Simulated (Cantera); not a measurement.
# Reactions in the system F-H-K-N

Source: NASA polynomial tables (part measured, part estimated), evaluated in Cantera. Values are per mole of reaction as written; species without (g) are pure solids or liquids, kept so even where they would boil at 1 bar.

3 KHF₂ + 2 N(g) ⇌ 2 NF₃(g) + 3 K(g) + 3 H(g)

```csv
T (K),ΔH° (kJ),ΔS° (J/K),ΔG° (kJ),log10 K,condensed phases
300,2506.0,727.6,2287.8,-398.33,KHF₂(s)
2473,2312.4,477.9,1130.5,-23.88,KHF₂(l)
2498,2311.0,477.4,1118.6,-23.39,KHF₂(l)
2523,2309.7,476.8,1106.7,-22.91,KHF₂(l)
2548,2308.4,476.3,1094.7,-22.44,KHF₂(l)
2573,2307.1,475.8,1082.8,-21.98,KHF₂(l)
```

6 K(g) + 4 NF₃(g) + 3 H₂(g) ⇌ 6 KHF₂ + 4 N(g)

```tsv
T (K)	ΔH° (kJ)	ΔS° (J/K)	ΔG° (kJ)	log10 K	condensed phases
300	-3704.0	-1158.6	-3356.4	584.39	KHF₂(s)
2473	-3254.1	-591.3	-1791.8	37.85	KHF₂(l)
2498	-3250.9	-590.0	-1777.1	37.16	KHF₂(l)
2523	-3247.9	-588.8	-1762.3	36.49	KHF₂(l)
2548	-3244.8	-587.6	-1747.6	35.83	KHF₂(l)
2573	-3241.8	-586.4	-1732.9	35.18	KHF₂(l)
```
